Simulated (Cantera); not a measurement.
A Cantera script and what it prints.

```python
import numpy as np
import cantera as ct

gas_names = [...]  # 123 gases of nasa_gas.yaml made of C, H, O, Si
cond_names = """
    C(gr) C6H6(L) C7H8(L) C8H18(L),n-octa H2O(s) H2O(L) Si(cr) Si(L) SiC(b) SiO2(Lqz) SiO2(hqz) SiO2(L)
""".split()


# ... load() reads the species with a 1 bar reference pressure and builds the phases ...
atoms = {
    'SiC': {'Si': 1, 'C': 1},
    'H2O': {'H': 2, 'O': 1},
    'H2': {'H': 2},
}
top_T = {'C(gr)': 4500, 'SiC(b)': 3050}  # K; cautious upper limits of use, not melting points


# ... equilibrate(T, P, feed) seeds the gas with the atoms and calls Mixture.equilibrate('TP', solver="vcs", rtol=1e-11, max_steps=5000) ...
results = []
P = 1333.22  # Pa
for T in [1398, 1423, 1448, 1473, 1498, 1523, 1548, 1573, 1598, 1623, 1648, 1673, 1698]:
    for m in [0.042, 0.071, 0.12, 0.21, 0.35, 0.59, 1]:
        feed = {'SiC': 1, 'H2O': m, 'H2': 79}  # mol
        mix = equilibrate(T, P, feed)
        results.append((T, P, feed, dict(zip(mix.species_names, mix.species_moles))))

for T, P, feed, n in results:
    print(f"{T:7g} {feed['H2O']:10.4g}  " + (" + ".join(c for c in cond_names if n.get(c, 0) > 1e-12) or "gas only"))
```

Output:

```
   1398      0.042  SiC(b)
   1398      0.071  SiC(b)
   1398       0.12  SiC(b)
   1398       0.21  SiC(b)
   1398       0.35  SiC(b) + SiO2(hqz)
   1398       0.59  SiC(b) + SiO2(hqz)
   1398          1  SiC(b) + SiO2(hqz)
   1423      0.042  SiC(b)
   1423      0.071  SiC(b)
   1423       0.12  SiC(b)
   1423       0.21  SiC(b)
   1423       0.35  SiC(b)
   1423       0.59  SiC(b) + SiO2(hqz)
   1423          1  SiC(b) + SiO2(hqz)
   1448      0.042  SiC(b)
   1448      0.071  SiC(b)
   1448       0.12  SiC(b)
   1448       0.21  SiC(b)
   1448       0.35  SiC(b)
   1448       0.59  SiC(b)
   1448          1  SiC(b) + SiO2(hqz)
   1473      0.042  SiC(b)
   1473      0.071  SiC(b)
   1473       0.12  SiC(b)
   1473       0.21  SiC(b)
   1473       0.35  SiC(b)
   1473       0.59  SiC(b)
   1473          1  SiC(b)
   1498      0.042  SiC(b)
   1498      0.071  SiC(b)
   1498       0.12  SiC(b)
   1498       0.21  SiC(b)
   1498       0.35  SiC(b)
   1498       0.59  SiC(b)
   1498          1  SiC(b)
   1523      0.042  SiC(b)
   1523      0.071  SiC(b)
   1523       0.12  SiC(b)
   1523       0.21  SiC(b)
   1523       0.35  SiC(b)
   1523       0.59  SiC(b)
   1523          1  SiC(b)
   1548      0.042  SiC(b)
   1548      0.071  SiC(b)
   1548       0.12  SiC(b)
   1548       0.21  SiC(b)
   1548       0.35  SiC(b)
   1548       0.59  SiC(b)
   1548          1  SiC(b)
   1573      0.042  SiC(b)
   1573      0.071  SiC(b)
   1573       0.12  SiC(b)
   1573       0.21  SiC(b)
   1573       0.35  SiC(b)
   1573       0.59  SiC(b)
   1573          1  SiC(b)
   1598      0.042  SiC(b)
   1598      0.071  SiC(b)
   1598       0.12  SiC(b)
   1598       0.21  SiC(b)
   1598       0.35  SiC(b)
   1598       0.59  SiC(b)
   1598          1  SiC(b)
   1623      0.042  SiC(b)
   1623      0.071  SiC(b)
   1623       0.12  SiC(b)
   1623       0.21  SiC(b)
   1623       0.35  SiC(b)
   1623       0.59  SiC(b)
   1623          1  SiC(b)
   1648      0.042  SiC(b)
   1648      0.071  SiC(b)
   1648       0.12  SiC(b)
   1648       0.21  SiC(b)
   1648       0.35  SiC(b)
   1648       0.59  SiC(b)
   1648          1  SiC(b)
   1673      0.042  SiC(b)
   1673      0.071  SiC(b)
   1673       0.12  SiC(b)
   1673       0.21  SiC(b)
   1673       0.35  SiC(b)
   1673       0.59  SiC(b)
   1673          1  SiC(b)
   1698      0.042  SiC(b)
   1698      0.071  SiC(b)
   1698       0.12  SiC(b)
   1698       0.21  SiC(b)
   1698       0.35  SiC(b)
   1698       0.59  SiC(b)
   1698          1  SiC(b)
```

Equilibrium computed with Cantera from the NASA thermochemical tables; the gas is ideal and each condensed phase is pure. Mutual solubility and eutectic melting of coexisting phases are not modelled. The tables hold silica as quartz up to 1696 K and as liquid above; real silica turns to tridymite and cristobalite and melts near 1996 K.
